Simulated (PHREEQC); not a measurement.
A solution holds 1.4 mol/kgw NaOH, 0.0027 mol/kgw Na2B4O7 and 0.2 mol/kgw KBr, at 25 °C. Closed to the air; pH follows from the charge balance.

Model: Pitzer model, pitzer.dat, run in PHREEQC.

```
quantity                        before    after
-----------------------------  -------  -------
pH                               14.01    12.98
B(OH)3 (mol/kgw)               1.17e-7  1.38e-6
SI of NaBO2:4H2O (NaBO2:4H2O)    -2.74    -3.50
SI of Boric_acid,s (B(OH)3)      -7.04    -5.87
```

Q: Name the change that produced these shifts.
A) diluted 5-fold with water
B) KBr from 0.2 to 2 mol/kgw
C) NaOH from 1.4 to 0.14 mol/kgw
D) NaOH from 1.4 to 2.1 mol/kgw

A: C, NaOH from 1.4 to 0.14 mol/kgw

Precipitation was switched off in this run. In brines, pH and single-ion activities rest on the MacInnes convention.
